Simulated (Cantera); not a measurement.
An adiabatic, constant-pressure homogeneous reactor starts with C₂H₄ : O₂ : N₂ = 1 : 4.17 : 15.7 (molar parts), equivalence ratio 0.72, at 1725 K and 3750 Torr. Integrator tolerance rtol = 1e-08.

Computed with Cantera and GRI-Mech 3.0 (53 species, 325 reactions). GRI-Mech 3.0 was tuned for natural gas; its chemistry of ethylene as a main component is partial and can be far from experiment.

Q: What does this change do: pressure from 3750 Torr to 760 Torr?

A: 
```
quantity                                                            before                                    after
---------------------------------  ---------------------------------------  ---------------------------------------
time of steepest temperature rise                                  3.91 µs                                  17.1 µs
temperature at 1.00 s                                               2883 K                                   2774 K
equilibrium temperature                                             2883 K                                   2774 K
x(C₂H₄) at 1.00 s                    <1e-12 (gas-phase equilibrium <1e-12)    <1e-12 (gas-phase equilibrium <1e-12)
x(O₂) at 1.00 s                      0.0532 (gas-phase equilibrium 0.0532)    0.0561 (gas-phase equilibrium 0.0561)
x(CH₃) at 1.00 s                     <1e-12 (gas-phase equilibrium <1e-12)    <1e-12 (gas-phase equilibrium <1e-12)
x(HCO) at 1.00 s                   3.91e-8 (gas-phase equilibrium 3.91e-8)  1.97e-8 (gas-phase equilibrium 1.97e-8)
x(NO) at 1.00 s                      0.0199 (gas-phase equilibrium 0.0199)    0.0176 (gas-phase equilibrium 0.0176)
```
